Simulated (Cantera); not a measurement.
Input (Python, Cantera) and output of one run.

```python
import numpy as np
import cantera as ct

gas_names = """
    C CCL CCL2 CCL3 CCL4 CH CHCL CHCL3 CH2 CH2CL2 CH3 CH3CL CH4 C2 C2CL2 C2CL4 C2CL6 C2H C2HCL
    C2H2,acetylene C2H2,vinylidene C2H3,vinyl C2H4 C2H5 C2H6 C3 C3H3,propargyl C3H4,allene C3H4,propyne
    C3H4,cyclo- C3H5,allyl C3H6,propylene C3H6,cyclo- C3H7,n-propyl C3H7,i-propyl C3H8 C4 C4H2
    C4H4,1,3-cyclo- C4H6,butadiene C4H6,2-butyne C4H6,cyclo- C4H8,1-butene C4H8,cis2-buten
    C4H8,tr2-butene C4H8,isobutene C4H8,cyclo- C4H9,n-butyl C4H9,i-butyl C4H9,s-butyl C4H9,t-butyl
    C4H10,isobutane C4H10,n-butane C5 C5H6,1,3cyclo- C5H8,cyclo- C5H10,1-pentene C5H10,cyclo-
    C5H11,pentyl C5H11,t-pentyl C5H12,n-pentane C5H12,i-pentane CH3C(CH3)2CH3 C6H2 C6H5,phenyl C6H6
    C6H10,cyclo- C6H12,1-hexene C6H12,cyclo- C6H13,n-hexyl C7H7,benzyl C7H8 C7H14,1-heptene
    C7H15,n-heptyl C7H16,n-heptane C8H8,styrene C8H10,ethylbenz C8H16,1-octene C8H17,n-octyl
    C8H18,isooctane C8H18,n-octane C9H19,n-nonyl C10H8,naphthale C10H21,n-decyl C12H9,o-bipheny
    C12H10,bipheny CL CL2 H HCL H2 Si SiC SiC2 SiC4H12 SiCL SiCL2 SiCL3 SiCL4 SiH SiHCL3 SiH2 SiH2CL2
    SiH3 SiH3CL SiH4 Si2 Si2C Si3
""".split()
cond_names = """
    C(gr) C6H6(L) C7H8(L) C8H18(L),n-octa Si(cr) Si(L) SiC(b)
""".split()


def load(file, names, dense=False):
    # The tables refer to 1 bar. Condensed volumes are neglected.
    table = {s.name: s for s in ct.Species.list_from_file(file)}
    out = []
    for n in names:
        d = dict(table[n].input_data)
        d["thermo"] = dict(d["thermo"], **{"reference-pressure": 1e5})
        if dense:
            d["equation-of-state"] = {"model": "constant-volume", "density": "1e6 g/cm^3"}
        out.append(ct.Species.from_dict(d))
    return out


gas = ct.Solution(thermo="ideal-gas", species=load("nasa_gas.yaml", gas_names))
cond = {s.name: ct.Solution(thermo="fixed-stoichiometry", species=[s], name=s.name)
        for s in load("nasa_condensed.yaml", cond_names, dense=True)}
atoms = {
    'SiHCl3': {'Si': 1, 'H': 1, 'CL': 3},
    'C3H8': {'C': 3, 'H': 8},
    'H2': {'H': 2},
}
top_T = {'C(gr)': 4500, 'SiC(b)': 3050}  # K; cautious upper limits of use, not melting points


def equilibrate(T, P, feed):
    n = {}
    for name, mol in feed.items():
        for a, k in atoms[name].items():
            n[a] = n.get(a, 0.0) + k * mol
    gas.TPX = T, P, n
    mass = sum(n.values()) * gas.mean_molecular_weight
    gas.equilibrate("TP")
    valid = [c for c in cond.values() if c.min_temp <= T <= top_T.get(c.name, c.max_temp)]
    mix = ct.Mixture([(gas, mass / gas.mean_molecular_weight)] + [(c, 0.0) for c in valid])
    mix.T, mix.P = T, P
    mix.equilibrate("TP", solver="vcs", rtol=1e-11, max_steps=5000)
    return mix


results = []
T = 2600  # K
P = 100  # Pa
for m in [110, 140, 200, 270, 380, 520, 710, 970, 1300]:
    feed = {'SiHCl3': 1, 'C3H8': 0.072, 'H2': m}  # mol
    mix = equilibrate(T, P, feed)
    results.append((T, P, feed, dict(zip(mix.species_names, mix.species_moles))))

top = {s: max(r[3][s] / sum(r[3][g] for g in gas_names) for r in results) for s in gas_names}
cols = sorted((s for s in top if top[s] > 1e-06), key=lambda s: -top[s])[:9]
seen = [c for c in cond_names if any(r[3].get(c, 0) > 1e-12 for r in results)]
print("log10 of partial pressures in bar; condensed amounts in mol")
print(f"{'n(H2)':>10s}" + "".join(f"{s[:9]:>10s}" for s in cols + seen))
for T, P, feed, n in results:
    ng = sum(n[g] for g in gas_names)
    print(f"{feed['H2']:10.4g}" + "".join(f"{np.log10(max(n[s] / ng * P / 1e5, 1e-99)):10.3f}" for s in cols)
          + "".join(f"{n.get(c, 0):10.4g}" for c in seen))
```

Output:

```
log10 of partial pressures in bar; condensed amounts in mol
     n(H2)         H        H2        CL       HCL        Si C2H2,acet         C      SiC2       C2H
       110    -3.173    -3.515    -4.976    -5.163    -5.247    -6.515    -6.810    -6.923    -7.229
       140    -3.172    -3.512    -5.078    -5.264    -5.347    -6.601    -6.854    -7.112    -7.316
       200    -3.170    -3.508    -5.231    -5.415    -5.497    -6.737    -6.924    -7.402    -7.454
       270    -3.169    -3.506    -5.360    -5.543    -5.624    -6.860    -6.987    -7.654    -7.578
       380    -3.168    -3.504    -5.507    -5.689    -5.770    -7.008    -7.062    -7.950    -7.727
       520    -3.167    -3.503    -5.643    -5.824    -5.904    -7.151    -7.134    -8.229    -7.871
       710    -3.167    -3.502    -5.778    -5.958    -6.038    -7.300    -7.209    -8.512    -8.020
       970    -3.166    -3.501    -5.913    -6.093    -6.173    -7.455    -7.287    -8.803    -8.176
      1300    -3.166    -3.501    -6.040    -6.220    -6.299    -7.607    -7.363    -9.082    -8.328
```

Method: chemical equilibrium by Gibbs-energy minimisation in Cantera with the NASA 1993 tables (ideal gas, pure condensed phases).
